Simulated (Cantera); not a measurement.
Input (Python, Cantera):

```python
import numpy as np
import cantera as ct

gas = ct.Solution("gri30.yaml")
gas.TPX = 775, 500000, {'C2H6': 1, 'O2': 3.18, 'N2': 12}
inlet = ct.Reservoir(gas, clone=True)
gas.equilibrate("HP")  # start burning
reactor = ct.IdealGasConstPressureReactor(gas, energy="on", clone=False)
exhaust = ct.Reservoir(gas, clone=True)
tau = [0.2, 0.056, 0.016, 0.0046, 0.0013, 0.00038, 0.00011, 3.1e-05, 8.9e-06][0]
for a, b in ((inlet, reactor), (reactor, exhaust)):
    ct.MassFlowController(a, b, mdot=lambda t: reactor.mass / tau)
net = ct.ReactorNet([reactor])
show = ['C2H6', 'O2', 'CH4', 'HO2', 'CH2CO']

rows = []
print(f"{'tau/s':>10s}{'T/K':>9s}" + "".join(f"{s:>11s}" for s in show))
for tau in [0.2, 0.056, 0.016, 0.0046, 0.0013, 0.00038, 0.00011, 3.1e-05, 8.9e-06]:
    net.initial_time = 0.0
    net.advance(30 * tau)
    before = gas.X
    net.advance(40 * tau)
    drift = np.max(np.abs(gas.X - before) / (gas.X + 1e-9))
    rows.append([gas.T, *gas[show].X, drift])
    print(f"{tau:10.3e}{gas.T:9.1f}" + "".join(f"{x:11.3e}" for x in gas[show].X))
```

Result:

```
     tau/s      T/K       C2H6         O2        CH4        HO2      CH2CO
 2.000e-01   2547.2  1.153e-08  2.397e-03  7.177e-08  1.073e-06  4.304e-09
 5.600e-02   2546.2  4.108e-08  2.475e-03  2.473e-07  1.110e-06  1.538e-08
 1.600e-02   2542.7  1.427e-07  2.720e-03  7.770e-07  1.225e-06  5.399e-08
 4.600e-03   2531.6  4.883e-07  3.383e-03  2.068e-06  1.551e-06  1.901e-07
 1.300e-03   2502.6  1.680e-06  4.873e-03  4.461e-06  2.351e-06  6.941e-07
 3.800e-04   2449.7  5.484e-06  7.418e-03  8.370e-06  3.986e-06  2.474e-06
 1.100e-04   2372.4  1.782e-05  1.114e-02  1.781e-05  7.150e-06  8.590e-06
 3.100e-05   2273.8  6.329e-05  1.686e-02  5.463e-05  1.383e-05  2.972e-05
 8.900e-06   2080.0  4.603e-04  3.644e-02  5.749e-04  5.660e-05  1.971e-04
```

Model: GRI-Mech 3.0 (53 species, 325 reactions), integrated in Cantera.
